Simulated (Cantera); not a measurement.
A closed system holds: 1 mol acetone, 0.011 mol O2, 1.1 mol H2, at 1148 K and 18000 Torr.

These are equilibrium values from Cantera (NASA tables, ideal gas, pure condensed phases), not measurements of a reactor. Candidate condensed phases: C, C6H6, C7H8, C8H18, H2O; 110 gas species. The feed counts by its element totals alone. Kinetics and transport are ignored.

Base state: H2 0.572, CH4 0.187, CO 0.134, H2O 0.0886, CO2 0.0176, C2H6 3.37e-5 (mole fractions); condensed: C(graphite).

Question: What changes in the equilibrium state with this change: temperature from 1148 K to 1498.15 K?

Answer: 
```tsv
species	before	after
H2	0.572	0.757
CO	0.134	0.200
CH4	0.187	0.0357
H2O	0.0886	0.00634
CO2	0.0176	0.000650
C2H6	3.37e-5	5.66e-6
C2H4	8.33e-6	3.52e-5
C(graphite), mol	1.66	1.84
```

Question: What changes in the equilibrium state with this change: temperature from 1148 K to 2698 K?

Answer: 
| species | before | after |
|---|---|---|
| H2 | 0.572 | 0.771 |
| CO | 0.134 | 0.199 |
| C2H2 (acetylene) | 2.13e-8 | 0.0180 |
| CH4 | 0.187 | 0.00159 |
| H2O | 0.0886 | 5.69e-5 |
| H | 1.11e-8 | 0.0101 |
| CO2 | 0.0176 | 2.18e-6 |
| C4H2 | <1e-9 | 0.000175 |
| C2H2 (vinylidene) | <1e-9 | 2.61e-5 |
| C2H | <1e-9 | 2.50e-5 |
| C3H3 (propargyl) | <1e-9 | 2.17e-5 |
| C2H3 (vinyl) | <1e-9 | 1.78e-5 |
| C(graphite), mol | 1.66 | 1.78 |
